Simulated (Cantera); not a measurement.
What does this Cantera script print?

```python
import numpy as np
import cantera as ct

gas_names = """
    H HNO HNO2 HNO3 HO2 H2 H2O H2O2 N NH NH2 NH3 NH2OH NO NO2 NO3 N2 N2H2 N2H4 N2O O OH O2 O3 Si SiH
    SiH2 SiH3 SiH4 SiN SiO SiO2 Si2 Si2N Si3
""".split()
cond_names = """
    H2O(s) H2O(L) Si(cr) Si(L) SiO2(Lqz) SiO2(hqz) SiO2(L) Si2N2O(s) Si3N4(a)
""".split()


# ... load() reads the species with a 1 bar reference pressure and builds the phases ...
atoms = {
    'SiH4': {'Si': 1, 'H': 4},
    'O2': {'O': 2},
    'N2': {'N': 2},
}
top_T = {'Si2N2O(s)': 2100, 'Si3N4(a)': 2400}  # K; cautious upper limits of use, not melting points


# ... equilibrate(T, P, feed) seeds the gas with the atoms and calls Mixture.equilibrate('TP', solver="vcs", rtol=1e-11, max_steps=5000) ...
results = []
P = 58  # Pa
for T in [1298, 1348, 1398, 1448, 1498, 1548, 1598, 1648, 1698, 1748, 1798, 1848, 1898, 1948]:
    for m in [0.38, 0.51, 0.68, 0.9, 1.2, 1.6, 2.1, 2.8, 3.8, 5, 6.7, 8.9, 12]:
        feed = {'SiH4': 1, 'O2': m, 'N2': 35}  # mol
        mix = equilibrate(T, P, feed)
        results.append((T, P, feed, dict(zip(mix.species_names, mix.species_moles))))

for T, P, feed, n in results:
    print(f"{T:7g} {feed['O2']:10.4g}  " + (" + ".join(c for c in cond_names if n.get(c, 0) > 1e-12) or "gas only"))
```

Output:

```
   1298       0.38  SiO2(hqz) + Si2N2O(s)
   1298       0.51  SiO2(hqz) + Si2N2O(s)
   1298       0.68  SiO2(hqz) + Si2N2O(s)
   1298        0.9  SiO2(hqz) + Si2N2O(s)
   1298        1.2  SiO2(hqz)
   1298        1.6  SiO2(hqz)
   1298        2.1  SiO2(hqz)
   1298        2.8  SiO2(hqz)
   1298        3.8  SiO2(hqz)
   1298          5  SiO2(hqz)
   1298        6.7  SiO2(hqz)
   1298        8.9  SiO2(hqz)
   1298         12  SiO2(hqz)
   1348       0.38  SiO2(hqz) + Si2N2O(s)
   1348       0.51  SiO2(hqz) + Si2N2O(s)
   1348       0.68  SiO2(hqz) + Si2N2O(s)
   1348        0.9  SiO2(hqz) + Si2N2O(s)
   1348        1.2  SiO2(hqz)
   1348        1.6  SiO2(hqz)
   1348        2.1  SiO2(hqz)
   1348        2.8  SiO2(hqz)
   1348        3.8  SiO2(hqz)
   1348          5  SiO2(hqz)
   1348        6.7  SiO2(hqz)
   1348        8.9  SiO2(hqz)
   1348         12  SiO2(hqz)
   1398       0.38  SiO2(hqz) + Si2N2O(s)
   1398       0.51  SiO2(hqz) + Si2N2O(s)
   1398       0.68  SiO2(hqz) + Si2N2O(s)
   1398        0.9  SiO2(hqz) + Si2N2O(s)
   1398        1.2  SiO2(hqz)
   1398        1.6  SiO2(hqz)
   1398        2.1  SiO2(hqz)
   1398        2.8  SiO2(hqz)
   1398        3.8  SiO2(hqz)
   1398          5  SiO2(hqz)
   1398        6.7  SiO2(hqz)
   1398        8.9  SiO2(hqz)
   1398         12  SiO2(hqz)
   1448       0.38  SiO2(hqz) + Si2N2O(s)
   1448       0.51  SiO2(hqz) + Si2N2O(s)
   1448       0.68  SiO2(hqz) + Si2N2O(s)
   1448        0.9  SiO2(hqz)
   1448        1.2  SiO2(hqz)
   1448        1.6  SiO2(hqz)
   1448        2.1  SiO2(hqz)
   1448        2.8  SiO2(hqz)
   1448        3.8  SiO2(hqz)
   1448          5  SiO2(hqz)
   1448        6.7  SiO2(hqz)
   1448        8.9  SiO2(hqz)
   1448         12  SiO2(hqz)
   1498       0.38  Si2N2O(s)
   1498       0.51  SiO2(hqz)
   1498       0.68  SiO2(hqz)
   1498        0.9  SiO2(hqz)
   1498        1.2  SiO2(hqz)
   1498        1.6  SiO2(hqz)
   1498        2.1  SiO2(hqz)
   1498        2.8  SiO2(hqz)
   1498        3.8  SiO2(hqz)
   1498          5  SiO2(hqz)
   1498        6.7  SiO2(hqz)
   1498        8.9  SiO2(hqz)
   1498         12  SiO2(hqz)
   1548       0.38  Si2N2O(s)
   1548       0.51  SiO2(hqz)
   1548       0.68  SiO2(hqz)
   1548        0.9  SiO2(hqz)
   1548        1.2  SiO2(hqz)
   1548        1.6  SiO2(hqz)
   1548        2.1  SiO2(hqz)
   1548        2.8  SiO2(hqz)
   1548        3.8  SiO2(hqz)
   1548          5  SiO2(hqz)
   1548        6.7  SiO2(hqz)
   1548        8.9  SiO2(hqz)
   1548         12  SiO2(hqz)
   1598       0.38  Si2N2O(s)
   1598       0.51  SiO2(hqz)
   1598       0.68  SiO2(hqz)
   1598        0.9  SiO2(hqz)
   1598        1.2  SiO2(hqz)
   1598        1.6  SiO2(hqz)
   1598        2.1  SiO2(hqz)
   1598        2.8  SiO2(hqz)
   1598        3.8  SiO2(hqz)
   1598          5  SiO2(hqz)
   1598        6.7  SiO2(hqz)
   1598        8.9  SiO2(hqz)
   1598         12  SiO2(hqz)
   1648       0.38  Si(cr)
   1648       0.51  SiO2(hqz)
   1648       0.68  SiO2(hqz)
   1648        0.9  SiO2(hqz)
   1648        1.2  SiO2(hqz)
   1648        1.6  SiO2(hqz)
   1648        2.1  SiO2(hqz)
   1648        2.8  SiO2(hqz)
   1648        3.8  SiO2(hqz)
   1648          5  SiO2(hqz)
   1648        6.7  SiO2(hqz)
   1648        8.9  SiO2(hqz)
   1648         12  SiO2(hqz)
   1698       0.38  Si(L)
   1698       0.51  gas only
   1698       0.68  SiO2(L)
   1698        0.9  SiO2(L)
   1698        1.2  SiO2(L)
   1698        1.6  SiO2(L)
   1698        2.1  SiO2(L)
   1698        2.8  SiO2(L)
   1698        3.8  SiO2(L)
   1698          5  SiO2(L)
   1698        6.7  SiO2(L)
   1698        8.9  SiO2(L)
   1698         12  SiO2(L)
   1748       0.38  Si(L)
   1748       0.51  gas only
   1748       0.68  SiO2(L)
   1748        0.9  SiO2(L)
   1748        1.2  SiO2(L)
   1748        1.6  SiO2(L)
   1748        2.1  SiO2(L)
   1748        2.8  SiO2(L)
   1748        3.8  SiO2(L)
   1748          5  SiO2(L)
   1748        6.7  SiO2(L)
   1748        8.9  SiO2(L)
   1748         12  SiO2(L)
   1798       0.38  Si(L)
   1798       0.51  gas only
   1798       0.68  SiO2(L)
   1798        0.9  SiO2(L)
   1798        1.2  SiO2(L)
   1798        1.6  SiO2(L)
   1798        2.1  SiO2(L)
   1798        2.8  SiO2(L)
   1798        3.8  SiO2(L)
   1798          5  SiO2(L)
   1798        6.7  SiO2(L)
   1798        8.9  SiO2(L)
   1798         12  SiO2(L)
   1848       0.38  gas only
   1848       0.51  gas only
   1848       0.68  gas only
   1848        0.9  SiO2(L)
   1848        1.2  SiO2(L)
   1848        1.6  SiO2(L)
   1848        2.1  SiO2(L)
   1848        2.8  SiO2(L)
   1848        3.8  SiO2(L)
   1848          5  SiO2(L)
   1848        6.7  SiO2(L)
   1848        8.9  SiO2(L)
   1848         12  SiO2(L)
   1898       0.38  gas only
   1898       0.51  gas only
   1898       0.68  gas only
   1898        0.9  gas only
   1898        1.2  SiO2(L)
   1898        1.6  SiO2(L)
   1898        2.1  SiO2(L)
   1898        2.8  SiO2(L)
   1898        3.8  SiO2(L)
   1898          5  SiO2(L)
   1898        6.7  SiO2(L)
   1898        8.9  SiO2(L)
   1898         12  SiO2(L)
   1948       0.38  gas only
   1948       0.51  gas only
   1948       0.68  gas only
   1948        0.9  gas only
   1948        1.2  SiO2(L)
   1948        1.6  SiO2(L)
   1948        2.1  SiO2(L)
   1948        2.8  SiO2(L)
   1948        3.8  SiO2(L)
   1948          5  SiO2(L)
   1948        6.7  SiO2(L)
   1948        8.9  SiO2(L)
   1948         12  SiO2(L)
```

Cantera equilibrium calculation (NASA polynomials, part measured and part estimated; ideal gas, pure solids and liquids). N2 is the only nitrogen source here; it is nearly inert below about 1500 K, so the nitride shown seldom forms there in practice. Mutual solubility and eutectic melting of coexisting phases are not modelled. The tables hold silica as quartz up to 1696 K and as liquid above; real silica turns to tridymite and cristobalite and melts near 1996 K.
